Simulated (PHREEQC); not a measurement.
0.027 mol of Quartz (SiO2) reacts with 1 kg of water at 40 °C by the database's rate law, with 0.63 m² per mol, salt factor 1. O2 is buffered at 0.21 atm. The system is closed to CO2. Precipitation was switched off in this run.

Base run: PHREEQC, ion-association model, phreeqc.dat. Each further column changes one thing. The table gives dissolved Si (mol/kgw).

```json
[
 {"time (s)": "4380000", "base": "8.60e-9", "surface area ten times larger": "8.60e-8", "temperature from 40 to 55 °C": "4.18e-8"},
 {"time (s)": "8750000", "base": "1.72e-8", "surface area ten times larger": "1.72e-7", "temperature from 40 to 55 °C": "8.35e-8"},
 {"time (s)": "1.31e7", "base": "2.58e-8", "surface area ten times larger": "2.58e-7", "temperature from 40 to 55 °C": "1.25e-7"},
 {"time (s)": "1.75e7", "base": "3.44e-8", "surface area ten times larger": "3.44e-7", "temperature from 40 to 55 °C": "1.67e-7"},
 {"time (s)": "2.62e7", "base": "5.16e-8", "surface area ten times larger": "5.15e-7", "temperature from 40 to 55 °C": "2.50e-7"},
 {"time (s)": "3.06e7", "base": "6.02e-8", "surface area ten times larger": "6.01e-7", "temperature from 40 to 55 °C": "2.92e-7"},
 {"time (s)": "3.50e7", "base": "6.88e-8", "surface area ten times larger": "6.87e-7", "temperature from 40 to 55 °C": "3.34e-7"},
 {"time (s)": "3.94e7", "base": "7.74e-8", "surface area ten times larger": "7.73e-7", "temperature from 40 to 55 °C": "3.76e-7"},
 {"time (s)": "4.38e7", "base": "8.60e-8", "surface area ten times larger": "8.58e-7", "temperature from 40 to 55 °C": "4.17e-7"},
 {"time (s)": "4.81e7", "base": "9.46e-8", "surface area ten times larger": "9.44e-7", "temperature from 40 to 55 °C": "4.59e-7"},
 {"time (s)": "5.69e7", "base": "1.12e-7", "surface area ten times larger": "1.11e-6", "temperature from 40 to 55 °C": "5.42e-7"},
 {"time (s)": "6.12e7", "base": "1.20e-7", "surface area ten times larger": "1.20e-6", "temperature from 40 to 55 °C": "5.84e-7"},
 {"time (s)": "6.56e7", "base": "1.29e-7", "surface area ten times larger": "1.29e-6", "temperature from 40 to 55 °C": "6.26e-7"},
 {"time (s)": "7.00e7", "base": "1.38e-7", "surface area ten times larger": "1.37e-6", "temperature from 40 to 55 °C": "6.67e-7"}
]
```

Away from 25 °C the constants follow the database's enthalpies or fits; those with neither stay at their 25 °C values.
